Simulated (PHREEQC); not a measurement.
Predominance of Pb at 10 °C: total Pb 9e-07 mol/kgw, S(6) 0.011, in an inert sodium salt; pH is set by adding NaOH or an inert acid, and the ionic strength runs from 0.052 to 0.47 mol/kgw over the map. No CO2 enters from the air. The second axis is log10 of total F in mol/kgw; Pb is present as Pb, under 0.21 atm of O2. Only these solids could form: PbF2, Litharge, Anglesite, Larnakite.  Each point names the form that holds most of the Pb.

Equilibrium calculation in PHREEQC: ion-association model, wateq4f.dat.

```
log total F | pH from 1 to 9 in steps of 0.67
    -1 | B B B B B B B B B B B C C
  -1.5 | B B B B B B B B B B B C C
    -2 | B B B B B B B B B B B C C
  -2.5 | B B B A A A A A A A A C D
    -3 | B B B A A A A A A A A C D
  -3.5 | B B B A A A A A A A A C D
    -4 | B B B A A A A A A A A C D
  -4.5 | B B B A A A A A A A A C D
    -5 | B B B A A A A A A A A C D
  -5.5 | B B B A A A A A A A A C D
    -6 | B B B A A A A A A A A C D
  -6.5 | B B B A A A A A A A A C D
    -7 | B B B A A A A A A A A C D
```

Key: A = PbSO4 (aq), B = Pb+2, C = PbOH+, D = Larnakite (solid).

Phases and species missing from the database can't appear, and slow reactions may keep a real system off this map. Constants without temperature data keep their 25 °C values here.
